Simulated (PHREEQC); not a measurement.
Dissolve 0.043 mol NH4HF2, 0.0034 mol H2SiF6, 0.00025 mol H3PO4 and 0.0025 mol HCl per kg of water at 36 °C. It is in equilibrium with CO2 at log p = -2 (atm). Otherwise closed; pH follows from the charge balance.

Computed with PHREEQC (ion-association model, wateq4f.dat).

```json
{
 "pH": "3.03",
 "ionic_strength": "0.0475 mol/kgw",
 "total_alkalinity": "-66.2 meq/kg"
}
```

| species | molality | activity | log γ |
|---|---|---|---|
| NH4+ | 0.0430 | 0.0353 | -0.086 |
| HF | 0.0406 | 0.0411 | 0.005 |
| F- | 0.0296 | 0.0240 | -0.091 |
| HF2- | 0.00500 | 0.00406 | -0.091 |
| SiF6-2 | 0.00340 | 0.00158 | -0.333 |
| H2F2 | 0.00290 | 0.00293 | 0.005 |
| Cl- | 0.00250 | 0.00203 | -0.090 |
| H+ | 0.00109 | 0.000932 | -0.069 |
| CO2 | 0.000256 | 0.000259 | 0.005 |
| H2PO4- | 0.000222 | 0.000184 | -0.082 |
| H3PO4 | 2.83e-5 | 2.86e-5 | 0.005 |

No solid was allowed to form. wateq4f.dat counts part of the HF as a dimer, H2F2, which phreeqc.dat doesn't know; its constant is uncertain. H3PO4, which wateq4f.dat lacks, is added to it with the constant of phreeqc.dat. Constants without temperature data keep their 25 °C values here. SiF6-2 is the database's only silicon fluoride.
